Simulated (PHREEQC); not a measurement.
PHREEQC input (ion-association model, wateq4f.dat):

```
SOLUTION 1
  temp 80
  units mol/kgw
  pH 7 charge
  B 0.0164
  Na 0.0082
  N(5) 0.0007
  Cu(2) 0.00035
END
```

Output (species under 1e-10 mol/kgw left out):

```
Initial solution 1.

-----------------------------Solution composition------------------------------

	Elements           Molality       Moles

	B                 1.640e-02   1.640e-02
	Cu(2)             3.500e-04   3.500e-04
	N(5)              7.000e-04   7.000e-04
	Na                8.200e-03   8.200e-03

----------------------------Description of solution----------------------------

                                       pH  =   8.734      Charge balance
                                       pe  =   4.000
                        Activity of water  =   1.000
                 Ionic strength (mol/kgw)  =   8.219e-03
                       Mass of water (kg)  =   1.000e+00
                 Total alkalinity (eq/kg)  =   8.200e-03
                       Temperature (°C)  =  80.00
                  Electrical balance (eq)  =   3.803e-16
 Percent error, 100*(Cat-|An|)/(Cat+|An|)  =   0.00
                               Iterations  =  15
                                  Total H  = 1.110551e+02
                                  Total O  = 5.555835e+01

----------------------------Distribution of species----------------------------

                                               Log       Log       Log    mole V
   Species          Molality    Activity  Molality  Activity     Gamma  cm³/mol

   OH-             1.475e-04   1.324e-04    -3.831    -3.878    -0.047     (0)
   H+              2.024e-09   1.844e-09    -8.694    -8.734    -0.041      0.00
   H2O             5.551e+01   9.996e-01     1.744    -0.000     0.000     18.54
B             1.640e-02
   H3BO3           9.035e-03   9.052e-03    -2.044    -2.043     0.001     (0)
   H2BO3-          7.365e-03   6.593e-03    -2.133    -2.181    -0.048     (0)
Cu(2)         3.500e-04
   Cu(OH)2         3.376e-04   3.382e-04    -3.472    -3.471     0.001     (0)
   Cu2(OH)2+2      5.994e-06   3.922e-06    -5.222    -5.407    -0.184     (0)
   CuOH+           3.321e-07   2.986e-07    -6.479    -6.525    -0.046     (0)
   Cu+2            8.240e-08   5.508e-08    -7.084    -7.259    -0.175     (0)
   Cu(OH)3-        1.228e-08   1.105e-08    -7.911    -7.957    -0.046     (0)
N(5)          7.000e-04
   NO3-            7.000e-04   6.276e-04    -3.155    -3.202    -0.047     (0)
Na            8.200e-03
   Na+             8.200e-03   7.384e-03    -2.086    -2.132    -0.046     (0)

------------------------------Saturation indices-------------------------------

  Phase               SI** log IAP   log K(353 K,   1 atm)

  Cu(OH)2           3.31     10.21    6.90  Cu(OH)2
  Cu2(OH)3NO3       1.22      8.48    7.26  Cu2(OH)3NO3
  H2(g)           -25.47    -28.82   -3.35  H2
  H2O(g)           -0.31     -0.00    0.31  H2O
  O2(g)           -16.65    -19.76   -3.11  O2
  Tenorite          4.33     10.21    5.88  CuO

**For a gas, SI = log10(fugacity). Fugacity = pressure * phi / 1 atm.
  For ideal gases, phi = 1.
```

This is a speciation only: nothing precipitates in the calculation. The solution is supersaturated, for example in Cu(OH)2, Cu2(OH)3NO3, so a real one may precipitate; this is no full list. Complexes and solids missing from the database can't appear. Constants without temperature data keep their 25 °C values here. The database's constant for dissolved Cu(OH)2 is higher than later reviews accept. Rows of some solids may be left out of the saturation table. The pe isn't typed and stays at its default of 4, so the indices of metals, sulfur and redox gases mean little. Solids whose constants lack an enthalpy keep their 25 °C log K in the table.
